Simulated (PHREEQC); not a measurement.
Part of a PHREEQC output (ion-association model, phreeqc.dat) (species under 1e-09 mol/kgw left out):

```
Initial solution 1.

-----------------------------Solution composition------------------------------

	Elements           Molality       Moles

	Ca                1.388e-03   1.388e-03
	Cl                3.104e-03   3.104e-03
	K                 1.827e-03   1.827e-03
	Mg                5.720e-04   5.720e-04
	Mn(2)             3.715e-05   3.715e-05
	Na                2.411e-03   2.411e-03
	S(6)              2.458e-03   2.458e-03

----------------------------Description of solution----------------------------

                                       pH  =   4.020
                                       pe  =   9.400
    Specific Conductance (µS/cm,  20°C)  = 848
                        Density (g/cm³)  =   0.99868
                               Volume (L)  =   1.00187
                        Activity of water  =   1.000
                 Ionic strength (mol/kgw)  =   1.142e-02
                       Mass of water (kg)  =   1.000e+00
                 Total alkalinity (eq/kg)  =  -1.180e-04
                       Temperature (°C)  =  20.00
                  Electrical balance (eq)  =   3.300e-04
 Percent error, 100*(Cat-|An|)/(Cat+|An|)  =   2.18
                               Iterations  =   4
                                  Total H  = 1.110126e+02
                                  Total O  = 5.551605e+01

----------------------------Distribution of species----------------------------

                                               Log       Log       Log    mole V
   Species          Molality    Activity  Molality  Activity     Gamma  cm³/mol

   H+              1.050e-04   9.550e-05    -3.979    -4.020    -0.041      0.00
   H2O             5.551e+01   9.998e-01     1.744    -0.000     0.000     18.05
Ca            1.388e-03
   Ca+2            1.200e-03   7.892e-04    -2.921    -3.103    -0.182    -17.98
   CaSO4           1.876e-04   1.881e-04    -3.727    -3.726     0.001      7.30
   CaHSO4+         1.229e-07   1.103e-07    -6.911    -6.958    -0.047     (0)
Cl            3.104e-03
   Cl-             3.104e-03   2.781e-03    -2.508    -2.556    -0.048     17.97
   MnCl+           2.681e-07   2.411e-07    -6.572    -6.618    -0.046     -4.39
K             1.827e-03
   K+              1.811e-03   1.622e-03    -2.742    -2.790    -0.048      8.90
   KSO4-           1.612e-05   1.452e-05    -4.793    -4.838    -0.045     34.03
Mg            5.720e-04
   Mg+2            4.810e-04   3.186e-04    -3.318    -3.497    -0.179    -21.42
   MgSO4           9.100e-05   9.124e-05    -4.041    -4.040     0.001      5.63
Mn(2)         3.715e-05
   Mn+2            3.211e-05   2.128e-05    -4.493    -4.672    -0.179    -19.87
   MnSO4           4.771e-06   4.784e-06    -5.321    -5.320     0.001     24.92
   MnCl+           2.681e-07   2.411e-07    -6.572    -6.618    -0.046     -4.39
Na            2.411e-03
   Na+             2.395e-03   2.153e-03    -2.621    -2.667    -0.046     -1.65
   NaSO4-          1.615e-05   1.455e-05    -4.792    -4.837    -0.045     14.51
S(6)          2.458e-03
   SO4-2           2.129e-03   1.393e-03    -2.672    -2.856    -0.184     14.07
   CaSO4           1.876e-04   1.881e-04    -3.727    -3.726     0.001      7.30
   MgSO4           9.100e-05   9.124e-05    -4.041    -4.040     0.001      5.63
   NaSO4-          1.615e-05   1.455e-05    -4.792    -4.837    -0.045     14.51
   KSO4-           1.612e-05   1.452e-05    -4.793    -4.838    -0.045     34.03
   HSO4-           1.295e-05   1.162e-05    -4.888    -4.935    -0.047     39.97
   MnSO4           4.771e-06   4.784e-06    -5.321    -5.320     0.001     24.92
   CaHSO4+         1.229e-07   1.103e-07    -6.911    -6.958    -0.047     (0)

------------------------------Saturation indices-------------------------------

  Phase               SI** log IAP   log K(293 K,   1 atm)

  Gypsum           -1.38     -5.96   -4.58  CaSO4:2H2O
  H2(g)           -26.88    -29.97   -3.09  H2
  H2O(g)           -1.63     -0.00    1.63  H2O
  Halite           -6.79     -5.22    1.57  NaCl
  Hausmannite     -25.34     36.94   62.29  Mn3O4
  Manganite        -8.55     16.79   25.34  MnOOH
  O2(g)           -31.23    -34.09   -2.85  O2
  Pyrochroite     -11.83      3.37   15.20  Mn(OH)2
  Pyrolusite      -11.99     30.21   42.19  MnO2:H2O
  Sylvite          -6.22     -5.35    0.87  KCl

**For a gas, SI = log10(fugacity). Fugacity = pressure * phi / 1 atm.
  For ideal gases, phi = 1.
```

Problem. What share of the S does its main species hold, and what mean charge does dissolved S carry?

Solution. SO4-2 holds 87 % of the S; over all its species the charge per S is -1.75.

This is a speciation only: nothing precipitates in the calculation. Species that the database lacks are ignored. Rows of some solids may be left out of the saturation table.
